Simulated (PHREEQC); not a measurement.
PHREEQC input (ion-association model, wateq4f.dat):

```
SOLUTION_MASTER_SPECIES
  An  An-  0  An  62.0  # stands for a non-complexing anion
SOLUTION_SPECIES
  An- = An-
    -log_k 0
    -gamma 3.0 0
PHASES
  Fix_H+
    H+ = H+
    -log_k 0
SOLUTION 1
  temp 25
  units mmol/kgw
  pH 7 charge
  Cl 0.564
  Cu(2) 0.002
  Mn(2) 0.28
  Na 1
  An 1
END
SELECTED_OUTPUT 1
  -reset false
  -pH true
  -pe true
  -ionic_strength true
  -water true
  -totals Cl Cu Mn Na Cu(1) Cu(2) Mn(2) Mn(3) Mn(6) Mn(7)
  -molalities Hfo_wOH Hfo_wOH2+ Hfo_wO- Hfo_sOH Hfo_sOH2+ Hfo_sO- Hfo_sOMn+ Hfo_wOMn+ Hfo_sOCu+ Hfo_wOCu+
  -saturation_indices Pyrochroite Tenorite Atacamite Halite
USER_PUNCH 1
  -headings sigma psi
  10 PUNCH EDL("sigma", "Hfo"), EDL("psi", "Hfo")
PRINT
  -reset false
USE solution 1
SURFACE 1
  Hfo_wOH 0.000966292 600 0.43
  Hfo_sOH 2.41573e-05
EQUILIBRIUM_PHASES 1
  Fix_H+ -4 HAn 10
    -force_equality true
END
# ... the last block is repeated for the other 16 points of pH, with NaOH or the acid as the point needs
```

Selected output (columns that matter, 9 of 17 rows; pH added in front):

```
pH	mu	Cl	Cu	Mn	Na	m_Hfo_wOH	m_Hfo_wOH2+	m_Hfo_wO-	si_Pyrochroite	si_Tenorite	si_Atacamite	si_Halite	sigma	psi
4	0.0021407	0.000564	1.9262e-06	0.00028	0.001	0.00055702	0.00039108	1.8175e-05	-10.84	-5.4224	-10.216	-7.8756	0.14298	0.20371
4.75	0.0019672	0.000564	1.1382e-06	0.00027991	0.001	0.00067517	0.00024903	4.1934e-05	-9.3371	-4.1478	-8.4162	-7.8739	0.079686	0.17588
5.5	0.0018918	0.000564	1.238e-07	0.00027818	0.001	0.00072367	0.00017274	6.9453e-05	-7.8383	-3.6115	-8.0933	-7.8731	0.040847	0.14269
6.25	0.0018162	0.000564	1.1779e-08	0.00026353	0.001	0.00073816	0.00012958	9.6332e-05	-6.3603	-3.1592	-7.9382	-7.8722	0.019441	0.10622
7	0.001779	0.000564	3.1314e-09	0.00022773	0.0010848	0.00071654	9.427e-05	0.00012477	-4.923	-2.6552	-7.6799	-7.8364	0.0088823	0.069264
7.75	0.0016586	0.000564	5.6798e-09	0.00010068	0.0013511	0.0005679	3.6021e-05	0.00020511	-3.7754	-2.1971	-7.5128	-7.7396	0.0045639	0.04364
8.5	0.0015776	0.00056399	1.3607e-08	1.2231e-05	0.0015393	0.00042506	1.4738e-05	0.00028083	-3.1916	-1.807	-7.4821	-7.6819	0.0013598	0.014789
9.25	0.0015864	0.00056399	1.664e-08	5.1353e-07	0.0015882	0.00039681	1.202e-05	0.00030009	-3.0827	-1.7188	-8.0558	-7.6684	-0.0024777	-0.026107
10	0.0016801	0.00056399	1.8779e-08	2.1738e-08	0.0016913	0.00038263	1.0642e-05	0.00031515	-3.029	-1.6664	-8.7015	-7.6421	-0.0084445	-0.068281
```

The database's constant for dissolved Cu(OH)2 is higher than later reviews accept.
